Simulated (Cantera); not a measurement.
A perfectly stirred reactor is fed with 0.680 % C2H4, 0.827 % O2, 98.5 % N2, at 750 Torr; it is held at 1375 K, and followed from long to short residence time.

Model: GRI-Mech 3.0 (53 species, 325 reactions), integrated in Cantera. GRI-Mech 3.0 was tuned for natural gas; its chemistry of ethylene as a main component is partial and can be far from experiment.

### Question
Predict: x(C2H4) at τ = 6.10 s; x(O2) at τ = 6.10 s; x(CH4) at τ = 6.10 s; x(CH3) at τ = 6.10 s; x(C2H4) at τ = 27.0 ms; x(O2) at τ = 27.0 ms; x(CH4) at τ = 27.0 ms; x(C2H) at τ = 27.0 ms; x(CH3) at τ = 27.0 ms.

### Answer
- x(C2H4) at τ = 6.10 s: 6.03e-5
- x(O2) at τ = 6.10 s: 0.000110
- x(CH4) at τ = 6.10 s: 0.000418
- x(CH3) at τ = 6.10 s: 4.13e-6
- x(C2H4) at τ = 27.0 ms: 0.000521
- x(O2) at τ = 27.0 ms: 0.00101
- x(CH4) at τ = 27.0 ms: 0.000307
- x(C2H) at τ = 27.0 ms: 1.77e-8
- x(CH3) at τ = 27.0 ms: 3.16e-5
